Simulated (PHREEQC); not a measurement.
PHREEQC input (ion-association model, phreeqc.dat):

```
SOLUTION 1
  temp 17
  units mol/kgw
  pH 7 charge
  Cl 0.2999
  Cu(2) 0.034
  Na 0.23
END
```

Output (species under 1e-12 mol/kgw left out):

```
Initial solution 1.

-----------------------------Solution composition------------------------------

	Elements           Molality       Moles

	Cl                2.999e-01   2.999e-01
	Cu(2)             3.400e-02   3.400e-02
	Na                2.300e-01   2.300e-01

----------------------------Description of solution----------------------------

                                       pH  =   2.828      Charge balance
                                       pe  =   4.000
    Specific Conductance (µS/cm,  17°C)  = 23005
                        Density (g/cm³)  =   1.01241
                               Volume (L)  =   1.00560
                        Activity of water  =   0.990
                 Ionic strength (mol/kgw)  =   3.242e-01
                       Mass of water (kg)  =   1.000e+00
                 Total alkalinity (eq/kg)  =  -1.900e-03
                       Temperature (°C)  =  17.00
                  Electrical balance (eq)  =   2.603e-11
 Percent error, 100*(Cat-|An|)/(Cat+|An|)  =   0.00
                               Iterations  =  10
                                  Total H  = 1.110143e+02
                                  Total O  = 5.550622e+01

----------------------------Distribution of species----------------------------

                                               Log       Log       Log    mole V
   Species          Molality    Activity  Molality  Activity     Gamma  cm³/mol

   H+              1.900e-03   1.485e-03    -2.721    -2.828    -0.107      0.00
   OH-             5.332e-12   3.576e-12   -11.273   -11.447    -0.173     -3.67
   H2O             5.551e+01   9.905e-01     1.744    -0.004     0.000     18.04
Cl            2.999e-01
   Cl-             2.949e-01   2.015e-01    -0.530    -0.696    -0.165     18.25
   CuCl+           4.454e-03   3.052e-03    -2.351    -2.515    -0.164      3.61
   CuCl2           2.804e-04   3.021e-04    -3.552    -3.520     0.032     20.57
   CuCl3-          2.725e-07   1.867e-07    -6.565    -6.729    -0.164     (0)
   CuCl4-2         6.111e-10   1.558e-10    -9.214    -9.807    -0.593     (0)
Cu(2)         3.400e-02
   Cu+2            2.927e-02   8.417e-03    -1.534    -2.075    -0.541    -25.62
   CuCl+           4.454e-03   3.052e-03    -2.351    -2.515    -0.164      3.61
   CuCl2           2.804e-04   3.021e-04    -3.552    -3.520     0.032     20.57
   CuCl3-          2.725e-07   1.867e-07    -6.565    -6.729    -0.164     (0)
   CuOH+           8.193e-08   5.614e-08    -7.087    -7.251    -0.164     (0)
   Cu2(OH)2+2      2.088e-09   6.097e-10    -8.680    -9.215    -0.535     (0)
   CuCl4-2         6.111e-10   1.558e-10    -9.214    -9.807    -0.593     (0)
   Cu(OH)2         7.260e-11   7.823e-11   -10.139   -10.107     0.032     (0)
Na            2.300e-01
   Na+             2.300e-01   1.681e-01    -0.638    -0.774    -0.136     -1.22

------------------------------Saturation indices-------------------------------

  Phase               SI** log IAP   log K(290 K,   1 atm)

  H2(g)           -13.69    -16.77   -3.08  H2
  H2O(g)           -1.72     -0.00    1.71  H2O
  Halite           -3.03     -1.47    1.56  NaCl
  O2(g)           -58.67    -61.50   -2.83  O2

**For a gas, SI = log10(fugacity). Fugacity = pressure * phi / 1 atm.
  For ideal gases, phi = 1.
```

This is a speciation only: nothing precipitates in the calculation. Rows of some solids may be left out of the saturation table. The pe isn't typed and stays at its default of 4, so the indices of metals, sulfur and redox gases mean little. Solids whose constants lack an enthalpy keep their 25 °C log K in the table.
